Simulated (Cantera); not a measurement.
# Dilute partial oxidation

An isothermal, constant-pressure homogeneous reactor starts with C2H4 : O2 : N2 = 0.0028 : 0.012 : 1 (molar parts), at 1025 K and 15.0 bar.

Cantera simulation using GRI-Mech 3.0 (53 species, 325 reactions); the numbers are that mechanism's predictions, not measurements. GRI-Mech 3.0 was tuned for natural gas; its chemistry of ethylene as a main component is partial and can be far from experiment. The pressure lies above the range GRI-Mech 3.0 was tuned for (to about 10 atm).

```
t (s)       x C2H4     x O2     x HCO     x HO2   x CH2CO
--------  --------  -------  --------  --------  --------
7.00e-5    0.00276   0.0118    <1e-12    <1e-12    <1e-12
0.000161   0.00276   0.0118    <1e-12    <1e-12    <1e-12
0.000370   0.00276   0.0118    <1e-12    <1e-12    <1e-12
0.000849   0.00276   0.0118    <1e-12    <1e-12    <1e-12
0.00195    0.00276   0.0118    <1e-12    <1e-12    <1e-12
0.00448    0.00276   0.0118    <1e-12    <1e-12    <1e-12
0.0103     0.00276   0.0118    <1e-12    <1e-12    <1e-12
0.0237     0.00276   0.0118    <1e-12  2.50e-12    <1e-12
0.0544     0.00276   0.0118    <1e-12  9.04e-12  3.13e-12
0.125      0.00276   0.0118    <1e-12  6.67e-11  2.54e-11
0.287      0.00276   0.0118    <1e-12   4.59e-9   1.88e-9
0.660      2.49e-6  0.00483  3.15e-12   1.10e-6   2.73e-6
1.52       7.26e-9  0.00435    <1e-12   5.94e-7   4.11e-8
3.48      2.27e-12  0.00393    <1e-12   3.83e-7  3.40e-11
8.00        <1e-12  0.00368    <1e-12   1.90e-7    <1e-12
```
x: mole fraction; the columns are a selection and need not sum to one.

Equilibrium at this temperature and pressure: C2H4 <1e-12, O2 0.00354, HCO <1e-12, HO2 2.98e-11, CH2CO <1e-12 (gas phase only).
